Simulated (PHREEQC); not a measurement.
Part of a PHREEQC output (ion-association model, phreeqc.dat) (species under 1e-09 mol/kgw left out):

```
Initial solution 1.

-----------------------------Solution composition------------------------------

	Elements           Molality       Moles

	F                 4.700e-04   4.700e-04
	P                 1.400e-02   1.400e-02

----------------------------Description of solution----------------------------

                                       pH  =   2.168      Charge balance
                                       pe  =   4.000
    Specific Conductance (µS/cm,  25°C)  = 2639
                        Density (g/cm³)  =   0.99786
                               Volume (L)  =   1.00353
                        Activity of water  =   1.000
                 Ionic strength (mol/kgw)  =   7.359e-03
                       Mass of water (kg)  =   1.000e+00
                 Total alkalinity (eq/kg)  =  -1.447e-02
                       Temperature (°C)  =  25.00
                  Electrical balance (eq)  =  -6.229e-11
 Percent error, 100*(Cat-|An|)/(Cat+|An|)  =  -0.00
                               Iterations  =   8
                                  Total H  = 1.110549e+02
                                  Total O  = 5.556222e+01

----------------------------Distribution of species----------------------------

                                               Log       Log       Log    mole V
   Species          Molality    Activity  Molality  Activity     Gamma  cm³/mol

   H+              7.359e-03   6.790e-03    -2.133    -2.168    -0.035      0.00
   H2O             5.551e+01   9.996e-01     1.744    -0.000     0.000     18.07
F             4.700e-04
   HF              4.241e-04   4.248e-04    -3.373    -3.372     0.001     12.50
   F-              4.572e-05   4.172e-05    -4.340    -4.380    -0.040     -1.26
   HF2-            7.442e-08   6.801e-08    -7.128    -7.167    -0.039     22.11
P             1.400e-02
   H2PO4-          7.313e-03   6.700e-03    -2.136    -2.174    -0.038     33.27
   H3PO4           6.687e-03   6.699e-03    -2.175    -2.174     0.001     47.41
   HPO4-2          8.722e-08   6.126e-08    -7.059    -7.213    -0.153      6.91

------------------------------Saturation indices-------------------------------

  Phase               SI** log IAP   log K(298 K,   1 atm)

  H2(g)           -12.39    -15.49   -3.10  H2
  H2O(g)           -1.50     -0.00    1.50  H2O
  O2(g)           -58.52    -61.41   -2.89  O2

**For a gas, SI = log10(fugacity). Fugacity = pressure * phi / 1 atm.
  For ideal gases, phi = 1.
```

Question: What share of the F does its main species hold, and what mean charge does dissolved F carry?

Answer: HF holds 90 % of the F; over all its species the charge per F is -0.10.

This is a speciation only: nothing precipitates in the calculation. Complexes and solids missing from the database can't appear. Rows of some solids may be left out of the saturation table. The pe isn't typed and stays at its default of 4, so the indices of metals, sulfur and redox gases mean little.
